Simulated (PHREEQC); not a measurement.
Make-up at 25 °C: 2.1 mmol/kgw HF, 0.097 mmol/kgw CsF and 0.22 mmol/kgw Na2SiO3. Closed to the air; pH follows from the charge balance.

Model: ion-association model, wateq4f.dat, run in PHREEQC.

**Question.** Give the saturation index SI = log(IAP/K) of Chalcedony (SiO2), Quartz (SiO2), SiO2(a) (SiO2), before anything precipitates. Which could form?

**Answer.** Chalcedony -0.19; Quartz +0.24; SiO2(a) -1.03. Supersaturated: Quartz. (pH 3.23.)

SiF6-2 is the database's only silicon fluoride.

A positive SI says that a solid can form, not how fast.
